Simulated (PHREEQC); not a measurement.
Consider water at 25 °C with 0.43 mmol/kgw Na2HAsO4, 14 mmol/kgw NaAsO2 and 2.3 mmol/kgw CaCl2. Closed to the air; pH follows from the charge balance.

Equilibrium calculation in PHREEQC: ion-association model, wateq4f.dat.

```
Item                       Value
----------------  --------------
pH                         10.54
ionic strength    0.0223 mol/kgw
total alkalinity     14.4 meq/kg
```

```tsv
species	molality	activity	log γ
Na+	0.0149	0.0129	-0.062
H2AsO3-	0.0135	0.0117	-0.063
Cl-	0.00460	0.00396	-0.065
Ca+2	0.00229	0.00132	-0.241
H3AsO3	0.000473	0.000476	0.002
OH-	0.000404	0.000348	-0.065
HAsO4-2	0.000371	0.000208	-0.251
AsO4-3	5.94e-5	1.62e-5	-0.566
CaOH+	8.68e-6	7.58e-6	-0.059
```

No solid was allowed to form. Saturation is exceeded, for instance for Ca3(AsO4)2:4w; the values hold only as long as no solid forms. Species that the database lacks are ignored. The database has no arsenate complexes of Ca.
